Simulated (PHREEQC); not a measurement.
Part of a PHREEQC output (ion-association model, wateq4f.dat) (species under 1e-09 mol/kgw left out):

```
Initial solution 1.

-----------------------------Solution composition------------------------------

	Elements           Molality       Moles

	Na                8.100e-03   8.100e-03
	Si                1.200e-06   1.200e-06

----------------------------Description of solution----------------------------

                                       pH  =  11.866      Charge balance
                                       pe  =   4.000
                        Activity of water  =   1.000
                 Ionic strength (mol/kgw)  =   8.100e-03
                       Mass of water (kg)  =   1.000e+00
                 Total alkalinity (eq/kg)  =   8.100e-03
                       Temperature (°C)  =  25.00
                  Electrical balance (eq)  =   6.939e-18
 Percent error, 100*(Cat-|An|)/(Cat+|An|)  =   0.00
                               Iterations  =  10
                                  Total H  = 1.110205e+02
                                  Total O  = 5.551432e+01

----------------------------Distribution of species----------------------------

                                               Log       Log       Log    mole V
   Species          Molality    Activity  Molality  Activity     Gamma  cm³/mol

   OH-             8.099e-03   7.359e-03    -2.092    -2.133    -0.042     (0)
   H2O             5.551e+01   9.997e-01     1.744    -0.000     0.000     18.07
Na            8.100e-03
   Na+             8.100e-03   7.380e-03    -2.092    -2.132    -0.040     (0)
Si            1.200e-06
   H3SiO4-         1.117e-06   1.017e-06    -5.952    -5.993    -0.041     (0)
   H2SiO4-2        7.322e-08   5.085e-08    -7.135    -7.294    -0.158     (0)
   H4SiO4          9.359e-09   9.377e-09    -8.029    -8.028     0.001     (0)

------------------------------Saturation indices-------------------------------

  Phase               SI** log IAP   log K(298 K,   1 atm)

  Chalcedony       -4.48     -8.03   -3.55  SiO2
  Cristobalite     -4.44     -8.03   -3.59  SiO2
  H2(g)           -31.73    -34.88   -3.15  H2
  H2O(g)           -1.51     -0.00    1.51  H2O
  O2(g)           -19.72    -22.61   -2.89  O2
  Quartz           -4.05     -8.03   -3.98  SiO2
  Silicagel        -5.01     -8.03   -3.02  SiO2
  SiO2(a)          -5.32     -8.03   -2.71  SiO2

**For a gas, SI = log10(fugacity). Fugacity = pressure * phi / 1 atm.
  For ideal gases, phi = 1.
```

Question: What share of the Si does its main species hold, and what mean charge does dissolved Si carry?

Answer: H3SiO4- holds 93 % of the Si; over all its species the charge per Si is -1.05.

Precipitation was switched off in this run. Rows of some solids may be left out of the saturation table. The pe isn't typed and stays at its default of 4, so the indices of metals, sulfur and redox gases mean little.
